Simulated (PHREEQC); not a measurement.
Consider water at 25 °C with 0.2 mol H2SO4, 0.027 mol ZnSO4 and 6.3e-05 mol MgCl2 per kg of water. Closed to the air; pH follows from the charge balance.

Model: ion-association model, wateq4f.dat, run in PHREEQC.

| quantity | before | after |
|---|---|---|
| pH | 0.77 | 0.84 |
| ionic strength (mol/kgw) | 0.300 | 0.267 |
| HSO4- (mol/kgw) | 0.184 | 0.211 |
| SO4-2 (mol/kgw) | 0.0311 | 0.0109 |
| Mg+2 (mol/kgw) | 4.09e-5 | 4.16e-5 |
| MgSO4 (mol/kgw) | 2.21e-5 | 2.14e-5 |
| SI of Epsomite (MgSO4:7H2O) | -4.88 | -5.74 |
| SI of Brucite (Mg(OH)2) | -20.19 | -17.01 |

Q: Which change was made?
A) temperature from 25 to 20 °C
B) diluted 5-fold with water
C) ZnSO4 from 0.027 to 0.0027 mol/kgw
D) ZnSO4 from 0.027 to 0.135 mol/kgw
E) temperature from 25 to 80 °C

A: E, temperature from 25 to 80 °C

Precipitation was switched off in this run. Away from 25 °C the constants follow the database's enthalpies or fits; those with neither stay at their 25 °C values.
